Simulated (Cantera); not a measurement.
A closed system holds: 1 mol SiC, 0.0015 mol H₂O, a varied amount of N₂, equilibrated at 25.0 Pa.

These are equilibrium values from Cantera (NASA tables, ideal gas, pure condensed phases), not measurements of a reactor. Candidate condensed phases: C, C₆H₆, C₇H₈, C₈H₁₈, H₂O, Si, SiC, SiO₂, Si₂N₂O, Si₃N₄; 151 gas species. N₂ is the only nitrogen source here; it is nearly inert below about 1500 K, so the nitride shown seldom forms there in practice. Mutual solubility and eutectic melting of coexisting phases are not modelled. The numbers say what is thermodynamically allowed, not how fast it happens.

**Question.** What condenses at these points (T in K, n(N₂) in mol): (1598, 12); (1898, 20); (1998, 100); (1398, 15); (1998, 77); (1798, 100); (1648, 59)?

**Answer.** 
```
T (K)  n(N₂) in mol  condensed phases  Si condensed (%)
-----  ------------  ----------------  ----------------
1598             12               SiC              99.9
1898             20           C + SiC              96.1
1998            100                 C               0.0
1398             15       SiC + Si₃N₄             100.0
1998             77           C + SiC              20.7
1798            100           C + SiC              96.9
1648             59               SiC              99.8
```
